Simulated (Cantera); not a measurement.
A Cantera script and what it prints.

```python
import numpy as np
import cantera as ct

gas_names = """
    C CF CF2 CF3 CF4 CH CHF3 CH2 CH2F2 CH3 CH3F CH4 C2 C2F2 C2F4 C2H C2HF C2H2,acetylene C2H2,vinylidene
    C2H3,vinyl C2H4 C2H5 C2H6 C3 C3H3,propargyl C3H4,allene C3H4,propyne C3H4,cyclo- C3H5,allyl
    C3H6,propylene C3H6,cyclo- C3H7,n-propyl C3H7,i-propyl C3H8 C4 C4H2 C4H4,1,3-cyclo- C4H6,butadiene
    C4H6,2-butyne C4H6,cyclo- C4H8,1-butene C4H8,cis2-buten C4H8,tr2-butene C4H8,isobutene C4H8,cyclo-
    C4H9,n-butyl C4H9,i-butyl C4H9,s-butyl C4H9,t-butyl C4H10,isobutane C4H10,n-butane C5 C5H6,1,3cyclo-
    C5H8,cyclo- C5H10,1-pentene C5H10,cyclo- C5H11,pentyl C5H11,t-pentyl C5H12,n-pentane C5H12,i-pentane
    CH3C(CH3)2CH3 C6H2 C6H5,phenyl C6H6 C6H10,cyclo- C6H12,1-hexene C6H12,cyclo- C6H13,n-hexyl
    C7H7,benzyl C7H8 C7H14,1-heptene C7H15,n-heptyl C7H16,n-heptane C8H8,styrene C8H10,ethylbenz
    C8H16,1-octene C8H17,n-octyl C8H18,isooctane C8H18,n-octane C9H19,n-nonyl C10H8,naphthale
    C10H21,n-decyl C12H9,o-bipheny C12H10,bipheny F F2 H HF H2 H2F2 H3F3 H4F4 H5F5 H6F6 H7F7
""".split()
cond_names = """
    C(gr) C6H6(L) C7H8(L) C8H18(L),n-octa
""".split()


def load(file, names, dense=False):
    # The tables refer to 1 bar. Condensed volumes are neglected.
    table = {s.name: s for s in ct.Species.list_from_file(file)}
    out = []
    for n in names:
        d = dict(table[n].input_data)
        d["thermo"] = dict(d["thermo"], **{"reference-pressure": 1e5})
        if dense:
            d["equation-of-state"] = {"model": "constant-volume", "density": "1e6 g/cm^3"}
        out.append(ct.Species.from_dict(d))
    return out


gas = ct.Solution(thermo="ideal-gas", species=load("nasa_gas.yaml", gas_names))
cond = {s.name: ct.Solution(thermo="fixed-stoichiometry", species=[s], name=s.name)
        for s in load("nasa_condensed.yaml", cond_names, dense=True)}
atoms = {
    'CF4': {'C': 1, 'F': 4},
    'H2': {'H': 2},
}
top_T = {'C(gr)': 4500}  # K; cautious upper limits of use, not melting points


def equilibrate(T, P, feed):
    n = {}
    for name, mol in feed.items():
        for a, k in atoms[name].items():
            n[a] = n.get(a, 0.0) + k * mol
    gas.TPX = T, P, n
    mass = sum(n.values()) * gas.mean_molecular_weight
    gas.equilibrate("TP")
    valid = [c for c in cond.values() if c.min_temp <= T <= top_T.get(c.name, c.max_temp)]
    mix = ct.Mixture([(gas, mass / gas.mean_molecular_weight)] + [(c, 0.0) for c in valid])
    mix.T, mix.P = T, P
    mix.equilibrate("TP", solver="vcs", rtol=1e-11, max_steps=5000)
    return mix


results = []
feed = {'CF4': 1, 'H2': 3.6}  # mol
P = 13332.2  # Pa
for T in [1525, 1600, 1675, 1750, 1825, 1900, 1975, 2050, 2125, 2200, 2275, 2350]:
    mix = equilibrate(T, P, feed)
    results.append((T, P, feed, dict(zip(mix.species_names, mix.species_moles))))

top = {s: max(r[3][s] / sum(r[3][g] for g in gas_names) for r in results) for s in gas_names}
cols = sorted((s for s in top if top[s] > 1e-06), key=lambda s: -top[s])[:6]
seen = [c for c in cond_names if any(r[3].get(c, 0) > 1e-12 for r in results)]
print("log10 of partial pressures in bar; condensed amounts in mol")
print(f"{'T/K':>10s}" + "".join(f"{s[:9]:>10s}" for s in cols + seen))
for T, P, feed, n in results:
    ng = sum(n[g] for g in gas_names)
    print(f"{T:10.4g}" + "".join(f"{np.log10(max(n[s] / ng * P / 1e5, 1e-99)):10.3f}" for s in cols)
          + "".join(f"{n.get(c, 0):10.4g}" for c in seen))
```

It prints:

```
log10 of partial pressures in bar; condensed amounts in mol
       T/K        HF        H2         H C2H2,acet         F       CH4     C(gr)
      1525    -1.021    -1.419    -5.336    -6.337    -9.422    -5.480    0.9998
      1600    -1.021    -1.419    -4.974    -5.980    -8.844    -5.626    0.9998
      1675    -1.021    -1.419    -4.645    -5.655    -8.317    -5.758    0.9997
      1750    -1.021    -1.420    -4.343    -5.359    -7.835    -5.879    0.9996
      1825    -1.021    -1.420    -4.066    -5.088    -7.392    -5.989    0.9993
      1900    -1.021    -1.420    -3.811    -4.839    -6.983    -6.091    0.9987
      1975    -1.022    -1.421    -3.575    -4.609    -6.605    -6.186    0.9979
      2050    -1.022    -1.423    -3.356    -4.397    -6.255    -6.274    0.9966
      2125    -1.022    -1.425    -3.152    -4.201    -5.928    -6.357    0.9947
      2200    -1.023    -1.428    -2.963    -4.020    -5.623    -6.437    0.9919
      2275    -1.024    -1.433    -2.788    -3.852    -5.338    -6.514     0.988
      2350    -1.025    -1.439    -2.624    -3.698    -5.070    -6.589    0.9828
```

Cantera equilibrium calculation (NASA polynomials, part measured and part estimated; ideal gas, pure solids and liquids).
